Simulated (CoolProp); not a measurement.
n-dodecane at 531.99 K and 0.126 MPa is throttled through a valve to 0.0386 MPa with no heat exchange. Each further row changes one setting.

Computed with CoolProp (reference Helmholtz-energy equation of state, Lemmon 2004). It is a short technical equation, of lower accuracy than the large ones.

| case | temperature change (K) | final density (kg/m³) |
|---|---|---|
| as stated | -1.7 | 1.52 |
| outlet pressure 0.0116 MPa | -2.2 | 0.451 |
| outlet pressure 0.0502 MPa | -1.5 | 1.99 |
